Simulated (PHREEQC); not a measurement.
Synthetic water in mmol/kgw, 25 °C, pH 3.32: Na 286; K 22.3; Ca 1.4; Mg 55.2; Cl 51.3; S(6) 189; B 2.69; Ba 0.06.

Cl is adjusted to close the charge balance.
Valence states are taken as typed.

Equilibrium calculation in PHREEQC: Pitzer model, pitzer.dat.

```json
{
  "ionic_strength": "0.666 mol/kgw",
  "activity_of_water": "0.992",
  "specific_conductance": "30200 µS/cm",
  "density": "1.022 g/cm³",
  "osmotic_coefficient": "0.738",
  "total_alkalinity": "-2.42 meq/kg"
}
```

```tsv
species	molality	activity	log γ
Na+	0.286	0.179	-0.203
SO4-2	0.187	0.0221	-0.928
Mg+2	0.0552	0.00750	-0.867
Cl-	0.0460	0.0290	-0.201
K+	0.0223	0.0134	-0.223
B(OH)3	0.00269	0.00257	-0.019
HSO4-	0.00159	0.00101	-0.197
Ca+2	0.00140	0.000148	-0.976
H+	0.000836	0.000479	-0.242
Ba+2	6.00e-5	5.14e-6	-1.067
B(OH)4-	6.20e-9	3.08e-9	-0.304
MgB(OH)4+	1.07e-9	5.78e-10	-0.268
```

Precipitation was switched off in this run. Saturation is exceeded, for instance for Barite; the values hold only as long as no solid forms.
